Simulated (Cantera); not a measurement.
Cantera run, input and output.

```python
import numpy as np
import cantera as ct

gas = ct.Solution("gri30.yaml")
gas.TPX = 1348, 140000, {'CH3OH': 0.0022, 'O2': 0.029, 'N2': 1}
reactor = ct.IdealGasConstPressureReactor(gas, energy="off", clone=False)
net = ct.ReactorNet([reactor])
net.rtol, net.atol = 1e-08, 1e-18
show = ['CH3OH', 'O2', 'O', 'H2O2', 'NO', 'CH2O']
times = np.geomspace(0.0007, 90, 10)

steps = ct.SolutionArray(gas, extra=["t"])
rows = []
print(f"{'t/s':>10s}{'T/K':>9s}{'P/Pa':>11s}" + "".join(f"{s:>11s}" for s in show))
for t in times:
    while net.time < t:
        t_next = net.step()
        steps.append(gas.state, t=t_next)
    rows.append([np.interp(t, steps.t, y) for y in (steps.T, steps.P, *steps(*show).X.T)])
    print(f"{t:10.3e}{rows[-1][0]:9.1f}{rows[-1][1]:11.4g}" + "".join(f"{x:11.3e}" for x in rows[-1][2:]))
rate = np.gradient(steps.T, steps.t)
print("integrator steps:", len(steps.t))
if steps.T.max() > steps.T[0] + 200:
    print(f"time of steepest temperature rise: {steps.t[rate.argmax()]:.4e} s")
gas.TPX = 1348, 140000, {'CH3OH': 0.0022, 'O2': 0.029, 'N2': 1}
gas.equilibrate("TP")
print(f"equilibrium (TP): T = {gas.T:.1f} K  " + "  ".join(f"{s} {gas[s].X[0]:.3e}" for s in show))
```

Output:

```
       t/s      T/K       P/Pa      CH3OH         O2          O       H2O2         NO       CH2O
 7.000e-04   1348.0    1.4e+05  2.084e-03  2.809e-02  9.837e-08  3.846e-07  8.603e-14  4.644e-05
 2.587e-03   1348.0    1.4e+05  5.404e-11  2.559e-02  3.469e-04  1.570e-07  1.341e-08  1.317e-09
 9.560e-03   1348.0    1.4e+05 -7.951e-20  2.499e-02  3.207e-05  2.243e-08  1.025e-07  1.774e-15
 3.533e-02   1348.0    1.4e+05  3.528e-20  2.490e-02  3.235e-06  3.107e-09  1.370e-07  4.112e-18
 1.306e-01   1348.0    1.4e+05  1.249e-18  2.489e-02  3.475e-07  3.810e-10  1.494e-07  9.868e-18
 4.825e-01   1348.0    1.4e+05 -3.059e-20  2.490e-02  7.961e-08  8.991e-11  1.528e-07 -2.344e-19
 1.783e+00   1348.0    1.4e+05  3.249e-25  2.490e-02  5.485e-08  6.231e-11  1.534e-07  2.217e-23
 6.590e+00   1348.0    1.4e+05  2.420e-27  2.490e-02  5.476e-08  6.221e-11  1.544e-07  1.314e-23
 2.435e+01   1348.0    1.4e+05  2.043e-27  2.490e-02  5.476e-08  6.221e-11  1.580e-07  1.311e-23
 9.000e+01   1348.0    1.4e+05  1.089e-27  2.490e-02  5.476e-08  6.221e-11  1.715e-07  1.305e-23
integrator steps: 2022
equilibrium (TP): T = 1348.0 K  CH3OH 1.937e-34  O2 2.479e-02  O 5.465e-08  H2O2 6.209e-11  NO 2.049e-04  CH2O 1.304e-23
```

Computed with Cantera and GRI-Mech 3.0 (53 species, 325 reactions). GRI-Mech 3.0 was tuned for natural gas; its chemistry of methanol as a main component is partial and can be far from experiment.
